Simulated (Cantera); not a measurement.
Input: 1 mol Ti(NMe2)4, 0.12 mol NH3, 23 mol N2, at 1327 °C and 383 Torr.

These are equilibrium values from Cantera (NASA tables, ideal gas, pure condensed phases), not measurements of a reactor. Candidate condensed phases: C, C6H6, C7H8, C8H18, Ti, TiC, TiN; 93 gas species. The feed counts by its element totals alone. TiN: taken at fixed stoichiometry. Kinetics and transport are ignored.

Base state: N2 0.668, H2 0.331, HCN 0.000962, CH4 9.11e-5, H 4.38e-5, HNC 2.20e-5 (mole fractions); condensed: C(graphite) + TiN(s).

Task: What changes in the equilibrium state with this change: temperature from 1327 °C to 1602 °C?

Result: 
```tsv
species	before	after
N2	0.668	0.671
H2	0.331	0.324
HCN	0.000962	0.00407
H	4.38e-5	0.000523
C2H2 (acetylene)	9.10e-6	0.000103
HNC	2.20e-5	0.000181
CH4	9.11e-5	3.25e-5
C(graphite), mol	7.96	6.83
TiN(s), mol	1.00	0
TiC(s), mol	0	1.00
```
TiC: taken at fixed stoichiometry.
